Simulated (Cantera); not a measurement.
## Premixed flame

A freely propagating, adiabatic, planar premixed flame of 10.4 % CH4, 16.0 % O2, 73.6 % N2, unburnt at 600 K and 1.00 bar; mixture-averaged transport, grid criteria slope 0.08 and curve 0.16, no radiation.

Cantera simulation using GRI-Mech 3.0 (53 species, 325 reactions); the numbers are that mechanism's predictions, not measurements. Burning velocities carry a grid error of a few per cent, more on coarse grids.

```csv
z (mm),T (K),u (m/s),x CH4,x O2,x CH2O,x H2O2,x HCN,x H2
-1.55,600,0.653,0.104,0.160,1.94e-7,1.25e-8,<1e-8,0.00272
-1.03,605,0.661,0.103,0.159,3.75e-6,1.69e-7,1.23e-8,0.00695
-0.773,623,0.684,0.101,0.157,2.27e-5,7.91e-7,7.72e-8,0.0117
-0.515,724,0.803,0.0929,0.149,0.000179,4.01e-6,6.99e-7,0.0199
-0.258,1129,1.27,0.0623,0.112,0.000810,9.27e-6,5.23e-6,0.0317
-0.129,1483,1.69,0.0341,0.0740,0.000894,4.10e-6,1.15e-5,0.0377
0,1805,2.08,0.00916,0.0332,0.000454,9.51e-7,2.23e-5,0.0405
0.129,1954,2.25,0.00105,0.0105,0.000108,1.89e-7,2.92e-5,0.0386
0.258,1993,2.29,8.35e-5,0.00329,1.32e-5,7.79e-8,2.31e-5,0.0370
0.515,2013,2.31,8.45e-7,0.000842,1.83e-7,5.43e-8,1.04e-5,0.0374
1.03,2032,2.32,<1e-8,0.000461,<1e-8,4.02e-8,2.58e-6,0.0381
2.06,2052,2.34,<1e-8,0.000263,<1e-8,2.62e-8,3.58e-7,0.0383
4.12,2070,2.36,<1e-8,0.000117,<1e-8,1.38e-8,3.59e-8,0.0384
```
x: mole fraction of selected species; z is measured from the peak of heat release.

| Property | Value |
|---|---|
| laminar burning velocity | 65.1 cm/s |
| thermal thickness | 0.515 mm |
| peak x(CH2O) | 0.000935 |
| peak x(H2O2) | 9.29e-6 |
| peak x(HCN) | 2.93e-5 |
| peak x(H2) | 0.0405 |
